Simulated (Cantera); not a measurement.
Charge: 1 mol SiC, 0.47 mol H₂O, 110 mol H₂.

Method: chemical equilibrium by Gibbs-energy minimisation in Cantera with the NASA 1993 tables (ideal gas, pure condensed phases). Candidate condensed phases: C, C₆H₆, C₇H₈, C₈H₁₈, H₂O, Si, SiC, SiO₂; 123 gas species. Mutual solubility and eutectic melting of coexisting phases are not modelled. The tables hold silica as quartz up to 1696 K and as liquid above; real silica turns to tridymite and cristobalite and melts near 1996 K. Gases not in the tables: Si(OH)₄. Rates play no part.

Stable condensed phases, one row left out:

```
T in K \ P in Pa
            0.10     1.5      22     320    4600   68000 1000000
   1775        A       B       B       B       B       B       C
   1725        A       B       B       B       B       B       C
   1675        D       B       B       B       B       B       C
   1625        B       B       B       B       B       B       C
   1575        B       B       B       B       B       C       C
   1525        B       B       B       B       B       C       C
   1475        B       B       B       B       B       C       C
   1425        B       B       B       B       C       C       C
   1375        B       B       B       B       C       C       C
   1275        B       B       B       C       C       C       C
   1225        B       B       C       C       C       C       C
```

A: C; B: SiC; C: SiC + SiO₂; D: C + SiC.

Give the row for 1325 K.

0.10: SiC; 1.5: SiC; 22: SiC; 320: SiC + SiO₂; 4600: SiC + SiO₂; 68000: SiC + SiO₂; 1000000: SiC + SiO₂.
